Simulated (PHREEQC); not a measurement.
Part of a PHREEQC output (ion-association model, wateq4f.dat) (species under 1e-09 mol/kgw left out):

```
Initial solution 1.

-----------------------------Solution composition------------------------------

	Elements           Molality       Moles

	B                 1.860e-01   1.860e-01
	Cl                9.800e-03   9.800e-03
	Cu(2)             3.800e-02   3.800e-02
	F                 7.440e-01   7.440e-01
	Na                9.800e-03   9.800e-03

----------------------------Description of solution----------------------------

                                       pH  =   1.076      Charge balance
                                       pe  =   4.000
                        Activity of water  =   0.994
                 Ionic strength (mol/kgw)  =   2.292e-01
                       Mass of water (kg)  =   1.000e+00
                 Total alkalinity (eq/kg)  =  -6.680e-01
                       Temperature (°C)  =  35.00
                  Electrical balance (eq)  =  -1.875e-11
 Percent error, 100*(Cat-|An|)/(Cat+|An|)  =  -0.00
                               Iterations  =  11
                                  Total H  = 1.111551e+02
                                  Total O  = 5.552255e+01

----------------------------Distribution of species----------------------------

                                               Log       Log       Log    mole V
   Species          Molality    Activity  Molality  Activity     Gamma  cm³/mol

   H+              1.064e-01   8.402e-02    -0.973    -1.076    -0.103      0.00
   H2O             5.551e+01   9.937e-01     1.744    -0.003     0.000     18.12
B             1.860e-01
   BF4-            1.777e-01   1.179e-01    -0.750    -0.928    -0.178     (0)
   BF3OH-          4.038e-03   2.679e-03    -2.394    -2.572    -0.178     (0)
   H3BO3           3.830e-03   4.037e-03    -2.417    -2.394     0.023     (0)
   BF2(OH)2-       4.017e-04   2.665e-04    -3.396    -3.574    -0.178     (0)
   BF(OH)3-        3.470e-07   2.302e-07    -6.460    -6.638    -0.178     (0)
Cl            9.800e-03
   Cl-             9.335e-03   6.509e-03    -2.030    -2.186    -0.157     (0)
   CuCl+           4.626e-04   3.258e-04    -3.335    -3.487    -0.152     (0)
   CuCl2           1.199e-06   1.264e-06    -5.921    -5.898     0.023     (0)
Cu(2)         3.800e-02
   Cu+2            3.750e-02   1.158e-02    -1.426    -1.936    -0.510     (0)
   CuCl+           4.626e-04   3.258e-04    -3.335    -3.487    -0.152     (0)
   CuF+            4.042e-05   2.980e-05    -4.393    -4.526    -0.132     (0)
   CuCl2           1.199e-06   1.264e-06    -5.921    -5.898     0.023     (0)
   CuOH+           1.945e-09   1.369e-09    -8.711    -8.863    -0.152     (0)
F             7.440e-01
   BF4-            1.777e-01   1.179e-01    -0.750    -0.928    -0.178     (0)
   HF              1.859e-02   1.960e-02    -1.731    -1.708     0.023     (0)
   BF3OH-          4.038e-03   2.679e-03    -2.394    -2.572    -0.178     (0)
   H2F2            6.575e-04   6.931e-04    -3.182    -3.159     0.023     (0)
   BF2(OH)2-       4.017e-04   2.665e-04    -3.396    -3.574    -0.178     (0)
   F-              1.871e-04   1.294e-04    -3.728    -3.888    -0.160     (0)
   CuF+            4.042e-05   2.980e-05    -4.393    -4.526    -0.132     (0)
   HF2-            1.502e-05   1.039e-05    -4.823    -4.983    -0.160     (0)
   NaF             5.072e-07   5.347e-07    -6.295    -6.272     0.023     (0)
   BF(OH)3-        3.470e-07   2.302e-07    -6.460    -6.638    -0.178     (0)
Na            9.800e-03
   Na+             9.799e-03   7.180e-03    -2.009    -2.144    -0.135     (0)
   NaF             5.072e-07   5.347e-07    -6.295    -6.272     0.023     (0)

------------------------------Saturation indices-------------------------------

  Phase               SI** log IAP   log K(308 K,   1 atm)

  Atacamite        -9.74     -2.84    6.90  Cu2(OH)3Cl
  Cu(OH)2          -8.07      0.21    8.28  Cu(OH)2
  CuF2             -8.78     -9.71   -0.94  CuF2
  CuF2:2H2O        -5.08     -9.72   -4.64  CuF2:2H2O
  H2(g)           -10.15    -13.34   -3.19  H2
  H2O(g)           -1.26     -0.00    1.26  H2O
  Halite           -5.93     -4.33    1.60  NaCl
  Melanothallite   -9.75     -6.31    3.44  CuCl2
  O2(g)           -59.62    -62.58   -2.96  O2
  Tenorite         -7.05      0.21    7.26  CuO

**For a gas, SI = log10(fugacity). Fugacity = pressure * phi / 1 atm.
  For ideal gases, phi = 1.
```

### Question
What share of the Cu does its main species hold, and what mean charge does dissolved Cu carry?

### Answer
Cu+2 holds 99 % of the Cu; over all its species the charge per Cu is 1.99.

No solid was allowed to form. Real BF4- forms and hydrolyses slowly; the run takes it at equilibrium. Rows of some solids may be left out of the saturation table. The pe isn't typed and stays at its default of 4, so the indices of metals, sulfur and redox gases mean little. Solids whose constants lack an enthalpy keep their 25 °C log K in the table.
